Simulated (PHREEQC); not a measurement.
Part of a PHREEQC output (ion-association model, phreeqc.dat) (species under 1e-09 mol/kgw left out):

```
Initial solution 1.

-----------------------------Solution composition------------------------------

	Elements           Molality       Moles

	Cl                2.100e-01   2.100e-01
	K                 2.100e-01   2.100e-01
	P                 1.400e-01   1.400e-01

----------------------------Description of solution----------------------------

                                       pH  =   1.547      Charge balance
                                       pe  =   4.000
    Specific Conductance (µS/cm,  25°C)  = 34918
                        Density (g/cm³)  =   1.01419
                               Volume (L)  =   1.01497
                        Activity of water  =   0.990
                 Ionic strength (mol/kgw)  =   2.459e-01
                       Mass of water (kg)  =   1.000e+00
                 Total alkalinity (eq/kg)  =  -1.400e-01
                       Temperature (°C)  =  25.00
                  Electrical balance (eq)  =   1.749e-10
 Percent error, 100*(Cat-|An|)/(Cat+|An|)  =   0.00
                               Iterations  =  10
                                  Total H  = 1.114324e+02
                                  Total O  = 5.606622e+01

----------------------------Distribution of species----------------------------

                                               Log       Log       Log    mole V
   Species          Molality    Activity  Molality  Activity     Gamma  cm³/mol

   H+              3.593e-02   2.838e-02    -1.444    -1.547    -0.103      0.00
   H2O             5.551e+01   9.899e-01     1.744    -0.004     0.000     18.07
Cl            2.100e-01
   Cl-             2.100e-01   1.470e-01    -0.678    -0.833    -0.155     18.50
K             2.100e-01
   K+              2.100e-01   1.462e-01    -0.678    -0.835    -0.157      9.38
   KHPO4-          2.241e-08   1.644e-08    -7.650    -7.784    -0.135     38.83
P             1.400e-01
   H3PO4           1.041e-01   1.101e-01    -0.983    -0.958     0.025     47.41
   H2PO4-          3.593e-02   2.636e-02    -1.444    -1.579    -0.135     33.92
   HPO4-2          2.082e-07   5.768e-08    -6.681    -7.239    -0.558      8.46
   KHPO4-          2.241e-08   1.644e-08    -7.650    -7.784    -0.135     38.83

------------------------------Saturation indices-------------------------------

  Phase               SI** log IAP   log K(298 K,   1 atm)

  H2(g)           -11.14    -14.24   -3.10  H2
  H2O(g)           -1.51     -0.00    1.50  H2O
  O2(g)           -61.01    -63.90   -2.89  O2
  Sylvite          -2.57     -1.67    0.90  KCl

**For a gas, SI = log10(fugacity). Fugacity = pressure * phi / 1 atm.
  For ideal gases, phi = 1.
```

**Question.** What share of the P does its main species hold, and what mean charge does dissolved P carry?

**Answer.** H3PO4 holds 74 % of the P; over all its species the charge per P is -0.26.

This is a speciation only: nothing precipitates in the calculation. Species that the database lacks are ignored. Rows of some solids may be left out of the saturation table. The pe isn't typed and stays at its default of 4, so the indices of metals, sulfur and redox gases mean little.
